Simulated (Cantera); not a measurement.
# Reactions in the system N-Nb-O

Source: NASA polynomial tables (part measured, part estimated), evaluated in Cantera. Values are per mole of reaction as written; species without (g) are pure solids or liquids, kept so even where they would boil at 1 bar. NbO: taken at fixed stoichiometry.

2 NO2(g) + 4 NbO ⇌ N2(g) + 4 NbO2

```tsv
T (K)	ΔH° (kJ)	ΔS° (J/K)	ΔG° (kJ)	log10 K
300	-1569.5	-254.8	-1493.1	259.97
1050	-1536.6	-206.0	-1320.3	65.68
1150	-1514.6	-185.9	-1300.8	59.08
1250	-1508.3	-180.6	-1282.5	53.59
1350	-1504.4	-177.6	-1264.6	48.93
1450	-1500.9	-175.1	-1247.0	44.92
1550	-1497.9	-173.1	-1229.6	41.44
1650	-1495.3	-171.5	-1212.4	38.38
1750	-1493.2	-170.2	-1195.3	35.68
1850	-1491.4	-169.3	-1178.3	33.27
1950	-1490.1	-168.6	-1161.4	31.11
2050	-1489.2	-168.1	-1144.6	29.16
```
